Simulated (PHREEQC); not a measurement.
Part of a PHREEQC output (ion-association model, phreeqc.dat) (species under 1e-09 mol/kgw left out):

```
Initial solution 1.

-----------------------------Solution composition------------------------------

	Elements           Molality       Moles

	C(4)              6.055e-06   6.055e-06  Equilibrium with CO2(g)
	K                 1.460e-01   1.460e-01
	Mn(2)             2.300e-02   2.300e-02
	S(6)              1.250e-01   1.250e-01

----------------------------Description of solution----------------------------

                                       pH  =   1.892      Charge balance
                                       pe  =   4.000
    Specific Conductance (µS/cm,  48°C)  = 30626
                        Density (g/cm³)  =   1.00319
                               Volume (L)  =   1.01579
                        Activity of water  =   0.995
                 Ionic strength (mol/kgw)  =   2.317e-01
                       Mass of water (kg)  =   1.000e+00
                 Total alkalinity (eq/kg)  =  -5.800e-02
                       Total CO2 (mol/kg)  =   6.055e-06
                       Temperature (°C)  =  48.00
                  Electrical balance (eq)  =  -7.132e-12
 Percent error, 100*(Cat-|An|)/(Cat+|An|)  =  -0.00
                               Iterations  =  17
                                  Total H  = 1.110704e+02
                                  Total O  = 5.600623e+01

----------------------------Distribution of species----------------------------

                                               Log       Log       Log    mole V
   Species          Molality    Activity  Molality  Activity     Gamma  cm³/mol

   H+              1.633e-02   1.282e-02    -1.787    -1.892    -0.105      0.00
   H2O             5.551e+01   9.952e-01     1.744    -0.002     0.000     18.22
C(4)          6.055e-06
   CO2             6.055e-06   6.386e-06    -5.218    -5.195     0.023     35.56
K             1.460e-01
   K+              1.284e-01   8.866e-02    -0.891    -1.052    -0.161      9.95
   KSO4-           1.761e-02   1.283e-02    -1.754    -1.892    -0.138     34.86
Mn(2)         2.300e-02
   MnSO4           1.193e-02   1.258e-02    -1.923    -1.900     0.023     14.90
   Mn+2            1.107e-02   3.319e-03    -1.956    -2.479    -0.523    -17.33
S(6)          1.250e-01
   SO4-2           5.379e-02   1.419e-02    -1.269    -1.848    -0.579     18.14
   HSO4-           4.167e-02   3.047e-02    -1.380    -1.516    -0.136     41.72
   KSO4-           1.761e-02   1.283e-02    -1.754    -1.892    -0.138     34.86
   MnSO4           1.193e-02   1.258e-02    -1.923    -1.900     0.023     14.90

------------------------------Saturation indices-------------------------------

  Phase               SI** log IAP   log K(321 K,   1 atm)

  CO2(g)           -3.50     -5.19   -1.69  CO2	 Pressure   0.0 atm, phi 1.000
  H2(g)           -11.89    -15.03   -3.14  H2
  H2O(g)           -0.96     -0.00    0.96  H2O
  Hausmannite     -40.06     15.69   55.75  Mn3O4
  Manganite       -18.15      7.19   25.34  MnOOH
  O2(g)           -52.42    -55.44   -3.02  O2
  Pyrochroite     -13.90      1.30   15.20  Mn(OH)2
  Pyrolusite      -24.88     13.08   37.96  MnO2:H2O
  Rhodochrosite    -9.16    -20.36  -11.21  MnCO3

**For a gas, SI = log10(fugacity). Fugacity = pressure * phi / 1 atm.
  For ideal gases, phi = 1.
```

Problem. What share of the Mn does its main species hold, and what mean charge does dissolved Mn carry?

Solution. MnSO4 holds 52 % of the Mn; over all its species the charge per Mn is 0.96.

This is a speciation only: nothing precipitates in the calculation. Constants without temperature data keep their 25 °C values here. Rows of some solids may be left out of the saturation table. The pe isn't typed and stays at its default of 4, so the indices of metals, sulfur and redox gases mean little. Solids whose constants lack an enthalpy keep their 25 °C log K in the table.
